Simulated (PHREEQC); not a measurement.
PHREEQC input (ion-association model, phreeqc.dat):

```
SOLUTION 1
  temp 25
  units mol/kgw
  pH 7 charge
  F 0.2414
  N(-3) 0.0057
  Cl 0.077
END
```

Output (species under 1e-10 mol/kgw left out):

```
Initial solution 1.

-----------------------------Solution composition------------------------------

	Elements           Molality       Moles

	Cl                7.700e-02   7.700e-02
	F                 2.414e-01   2.414e-01
	N(-3)             5.700e-03   5.700e-03

----------------------------Description of solution----------------------------

                                       pH  =   1.191      Charge balance
                                       pe  =   4.000
    Specific Conductance (µS/cm,  25°C)  = 28274
                        Density (g/cm³)  =   1.00029
                               Volume (L)  =   1.00745
                        Activity of water  =   0.993
                 Ionic strength (mol/kgw)  =   8.299e-02
                       Mass of water (kg)  =   1.000e+00
                 Total alkalinity (eq/kg)  =  -3.127e-01
                       Temperature (°C)  =  25.00
                  Electrical balance (eq)  =  -4.482e-11
 Percent error, 100*(Cat-|An|)/(Cat+|An|)  =  -0.00
                               Iterations  =   9
                                  Total H  = 1.113479e+02
                                  Total O  = 5.550622e+01

----------------------------Distribution of species----------------------------

                                               Log       Log       Log    mole V
   Species          Molality    Activity  Molality  Activity     Gamma  cm³/mol

   H+              7.729e-02   6.438e-02    -1.112    -1.191    -0.079      0.00
   H2O             5.551e+01   9.932e-01     1.744    -0.003     0.000     18.07
Cl            7.700e-02
   Cl-             7.700e-02   6.005e-02    -1.114    -1.221    -0.108     18.31
F             2.414e-01
   HF              2.326e-01   2.371e-01    -0.633    -0.625     0.008     12.50
   F-              3.166e-03   2.455e-03    -2.500    -2.610    -0.110     -1.07
   HF2-            2.821e-03   2.234e-03    -2.550    -2.651    -0.101     22.30
N(-3)         5.700e-03
   NH4+            5.700e-03   4.336e-03    -2.244    -2.363    -0.119     18.16

------------------------------Saturation indices-------------------------------

  Phase               SI** log IAP   log K(298 K,   1 atm)

  H2(g)           -10.43    -13.53   -3.10  H2
  H2O(g)           -1.51     -0.00    1.50  H2O
  NH3(g)          -12.21    -10.42    1.80  NH3
  O2(g)           -62.43    -65.32   -2.89  O2

**For a gas, SI = log10(fugacity). Fugacity = pressure * phi / 1 atm.
  For ideal gases, phi = 1.
```

Precipitation was switched off in this run. Rows of some solids may be left out of the saturation table. The pe isn't typed and stays at its default of 4, so the indices of metals, sulfur and redox gases mean little.
